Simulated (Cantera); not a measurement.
What does this Cantera script print?

```python
import numpy as np
import cantera as ct

gas = ct.Solution("gri30.yaml")
gas.TPX = 1375, 100000, {'CH4': 1, 'CO2': 4.5, 'N2': 0.025}
reactor = ct.IdealGasConstPressureReactor(gas, energy="off", clone=False)
net = ct.ReactorNet([reactor])
net.rtol, net.atol = 1e-08, 1e-18
show = ['CH4', 'CO2', 'CH2O', 'CH2', 'O2', 'H2O2']
times = np.geomspace(2e-06, 40, 10)

steps = ct.SolutionArray(gas, extra=["t"])
rows = []
print(f"{'t/s':>10s}{'T/K':>9s}{'P/Pa':>11s}" + "".join(f"{s:>11s}" for s in show))
for t in times:
    while net.time < t:
        t_next = net.step()
        steps.append(gas.state, t=t_next)
    rows.append([np.interp(t, steps.t, y) for y in (steps.T, steps.P, *steps(*show).X.T)])
    print(f"{t:10.3e}{rows[-1][0]:9.1f}{rows[-1][1]:11.4g}" + "".join(f"{x:11.3e}" for x in rows[-1][2:]))
rate = np.gradient(steps.T, steps.t)
print("integrator steps:", len(steps.t))
if steps.T.max() > steps.T[0] + 200:
    print(f"time of steepest temperature rise: {steps.t[rate.argmax()]:.4e} s")
gas.TPX = 1375, 100000, {'CH4': 1, 'CO2': 4.5, 'N2': 0.025}
gas.equilibrate("TP")
print(f"equilibrium (TP): T = {gas.T:.1f} K  " + "  ".join(f"{s} {gas[s].X[0]:.3e}" for s in show))
```

Output:

```
       t/s      T/K       P/Pa        CH4        CO2       CH2O        CH2         O2       H2O2
 2.000e-06   1375.0      1e+05  1.810e-01  8.145e-01  2.747e-16  9.818e-17  2.097e-21  1.086e-21
 1.295e-05   1375.0      1e+05  1.810e-01  8.145e-01  2.364e-14  2.709e-15  1.853e-20  1.469e-20
 8.385e-05   1375.0      1e+05  1.810e-01  8.145e-01  3.194e-12  8.885e-14  2.326e-19  1.153e-19
 5.429e-04   1375.0      1e+05  1.810e-01  8.145e-01  6.621e-10  3.078e-12  3.185e-18  2.421e-19
 3.515e-03   1375.0      1e+05  1.810e-01  8.145e-01  4.160e-08  1.750e-11  2.266e-17  2.177e-19
 2.276e-02   1375.0      1e+05  1.807e-01  8.144e-01  4.610e-07  4.000e-11  1.656e-16  3.056e-19
 1.474e-01   1375.0      1e+05  1.787e-01  8.136e-01  1.510e-06  1.059e-10  2.660e-15  2.313e-18
 9.541e-01   1375.0      1e+05  1.648e-01  7.990e-01  1.362e-06  9.770e-11  7.921e-14  6.482e-17
 6.178e+00   1375.0      1e+05  1.056e-01  6.883e-01  2.416e-06  2.683e-10  3.982e-13  1.870e-15
 4.000e+01   1375.0      1e+05  2.143e-02  4.677e-01  1.957e-06  5.138e-10  1.988e-13  1.464e-14
integrator steps: 1586
equilibrium (TP): T = 1375.0 K  CH4 7.264e-08  CO2 3.061e-01  CH2O 2.069e-08  CH2 1.120e-16  O2 2.103e-13  H2O2 6.889e-15
```

Cantera simulation using GRI-Mech 3.0 (53 species, 325 reactions); the numbers are that mechanism's predictions, not measurements.
